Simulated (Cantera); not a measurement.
A perfectly stirred reactor is fed with C2H6 : O2 : N2 = 0.0044 : 0.0048 : 1 (molar parts), at 1.01 bar; it is held at 1300 K, and followed from long to short residence time.

Detailed kinetics in Cantera: GRI-Mech 3.0 (53 species, 325 reactions).

Q: What does this change do: O2 0.0048 to 0.0086 parts?

A: 
```json
[
 {"quantity": "x(C2H6) at τ = 1.50 s", "before": "2.44e-5", "after": "1.52e-5"},
 {"quantity": "x(O2) at τ = 1.50 s", "before": "0.000229", "after": "0.000276"},
 {"quantity": "x(H2) at τ = 1.50 s", "before": "0.00606", "after": "0.00435"},
 {"quantity": "x(H2O) at τ = 1.50 s", "before": "0.00381", "after": "0.00720"},
 {"quantity": "x(C2H) at τ = 1.50 s", "before": "3.65e-10", "after": "3.19e-10"},
 {"quantity": "x(C2H6) at τ = 12.0 ms", "before": "0.000473", "after": "0.000277"},
 {"quantity": "x(O2) at τ = 12.0 ms", "before": "0.00213", "after": "0.00313"},
 {"quantity": "x(H2) at τ = 12.0 ms", "before": "0.00473", "after": "0.00420"},
 {"quantity": "x(H2O) at τ = 12.0 ms", "before": "0.00215", "after": "0.00482"},
 {"quantity": "x(C2H) at τ = 12.0 ms", "before": "2.00e-9", "after": "2.14e-9"}
]
```
